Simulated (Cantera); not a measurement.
A perfectly stirred reactor is fed with C2H6 : O2 : N2 = 0.0057 : 0.0057 : 1 (molar parts), equivalence ratio 3.5, at 5.50 bar; it is held at 1225 K, and followed from long to short residence time.

Model: GRI-Mech 3.0 (53 species, 325 reactions), integrated in Cantera.

x: mole fraction; the columns are a selection and need not sum to one.

```tsv
τ (s)	x C2H6	x O2	x HCN	x C2H	x CO2
0.68	8.99e-5	0.000270	5.20e-9	1.52e-11	[?]
0.34	0.000128	0.000377	5.91e-9	2.14e-11	[?]
0.17	0.000183	0.000527	6.30e-9	3.00e-11	[?]
0.083	0.000269	0.000751	6.15e-9	4.20e-11	[?]
0.041	0.000394	0.00107	5.34e-9	5.73e-11	[?]
0.020	0.000586	0.00152	4.01e-9	7.53e-11	[?]
0.010	0.000867	0.00212	2.61e-9	9.10e-11	[?]
0.0050	0.00130	0.00287	1.40e-9	9.52e-11	[?]
0.0025	0.00196	0.00375	5.60e-10	7.57e-11	[?]
```

Problem. Some entries are withheld; supply them.

Solution. 
- 0.68, x CO2: 0.000719
- 0.34, x CO2: 0.000632
- 0.17, x CO2: 0.000549
- 0.083, x CO2: 0.000467
- 0.041, x CO2: 0.000385
- 0.020, x CO2: 0.000296
- 0.010, x CO2: 0.000208
- 0.0050, x CO2: 0.000124
- 0.0025, x CO2: 5.54e-5
